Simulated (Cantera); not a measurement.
An isothermal, constant-pressure homogeneous reactor starts with 0.930 % C2H6, 3.16 % O2, 95.9 % N2, equivalence ratio 1.0, at 1275 K and 1.00 atm.

Cantera simulation using GRI-Mech 3.0 (53 species, 325 reactions); the numbers are that mechanism's predictions, not measurements. The temperature is held fixed by assumption; the heat of reaction is taken as removed at once.

x: mole fraction; the columns are a selection and need not sum to one.

| t (s) | x C2H6 | x O2 | x CH3 | x HO2 | x OH | x C2H | x NO |
|---|---|---|---|---|---|---|---|
| 1.00e-5 | 0.00930 | 0.0316 | 1.30e-6 | 2.94e-9 | 8.24e-10 | <1e-12 | <1e-12 |
| 2.77e-5 | 0.00930 | 0.0316 | 3.50e-6 | 5.05e-8 | 5.18e-9 | <1e-12 | <1e-12 |
| 7.65e-5 | 0.00929 | 0.0316 | 8.91e-6 | 8.75e-7 | 3.76e-8 | <1e-12 | <1e-12 |
| 0.000211 | 0.00920 | 0.0316 | 1.63e-5 | 1.64e-5 | 5.22e-7 | <1e-12 | <1e-12 |
| 0.000585 | 0.00677 | 0.0307 | 8.49e-5 | 6.98e-5 | 8.23e-6 | 3.67e-11 | 4.05e-11 |
| 0.00162 | 7.41e-5 | 0.0165 | 0.000118 | 2.30e-5 | 5.17e-5 | 7.85e-9 | 2.33e-8 |
| 0.00447 | <1e-12 | 0.00138 | <1e-12 | 6.27e-7 | 0.000185 | <1e-12 | 2.51e-6 |
| 0.0124 | <1e-12 | ___ | <1e-12 | ___ | ___ | <1e-12 | 2.76e-6 |
| 0.0342 | <1e-12 | 3.84e-5 | <1e-12 | 1.81e-8 | 2.40e-5 | <1e-12 | 2.79e-6 |
| 0.0946 | <1e-12 | 4.08e-6 | <1e-12 | 1.91e-9 | 7.17e-6 | <1e-12 | 2.79e-6 |
| 0.262 | <1e-12 | ___ | <1e-12 | 1.72e-10 | ___ | <1e-12 | 2.77e-6 |
| 0.723 | <1e-12 | 4.21e-8 | <1e-12 | 1.49e-11 | 5.27e-7 | <1e-12 | 2.75e-6 |
| 2.00 | <1e-12 | 5.64e-9 | <1e-12 | 1.19e-12 | 1.45e-7 | <1e-12 | 2.70e-6 |

Task: What belongs in the gaps?

Result: 
- 0.0124, x O2: 0.000250
- 0.0124, x HO2: 1.16e-7
- 0.0124, x OH: 6.75e-5
- 0.262, x O2: 3.92e-7
- 0.262, x OH: 1.96e-6
